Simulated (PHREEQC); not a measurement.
## Buffer: speciation

A solution holds 0.017 mol NaH2PO4, 0.00023 mol Na2CO3 and 0.0044 mol KCl per kg of water, at 35 °C. Closed to the air; pH follows from the charge balance.

All values are PHREEQC results (ion-association model, phreeqc.dat), not measurements.

This is a speciation only: nothing precipitates in the calculation.

Question: What pH, specific conductance does the model give?

Answer: pH 5.41; specific conductance 2350 µS/cm.

Question: In which forms is P present?

Answer: H2PO4- 97 %, HPO4-2 2.5 % of the P.

Complexes and solids missing from the database can't appear.
